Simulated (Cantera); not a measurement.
A perfectly stirred reactor is fed with 8.26 % C2H6, 19.3 % O2, 72.5 % N2, equivalence ratio 1.5, at 1.00 bar; it is adiabatic with a 673 K inlet, and is followed from long to short residence time, starting on the burning branch (τ in s: 0.067, 0.035, 0.019, 0.01, 0.0053, 0.0028, 0.0015, 0.00079, 0.00042, 0.00022, 0.00012, 6.3e-05, 3.4e-05).

Model: GRI-Mech 3.0 (53 species, 325 reactions), integrated in Cantera.

**Question.** Predict: blow-out, bracketed by the residence times tried; x(C2H6) at τ = 67.0 ms; x(O2) at τ = 67.0 ms; x(H2O) at τ = 67.0 ms; x(O) at τ = 67.0 ms; x(H) at τ = 67.0 ms; x(C2H6) at τ = 1.50 ms; x(O2) at τ = 1.50 ms; x(H2O) at τ = 1.50 ms; x(O) at τ = 1.50 ms; x(H) at τ = 1.50 ms.

**Answer.** 
| Quantity | Result |
|---|---|
| blow-out, bracketed by the residence times tried | burning at 0.120 ms, out at 63.0 µs |
| x(C2H6) at τ = 67.0 ms | 5.08e-7 |
| x(O2) at τ = 67.0 ms | 7.82e-5 |
| x(H2O) at τ = 67.0 ms | 0.149 |
| x(O) at τ = 67.0 ms | 3.59e-5 |
| x(H) at τ = 67.0 ms | 0.00328 |
| x(C2H6) at τ = 1.50 ms | 1.62e-5 |
| x(O2) at τ = 1.50 ms | 0.00108 |
| x(H2O) at τ = 1.50 ms | 0.146 |
| x(O) at τ = 1.50 ms | 0.000181 |
| x(H) at τ = 1.50 ms | 0.00709 |
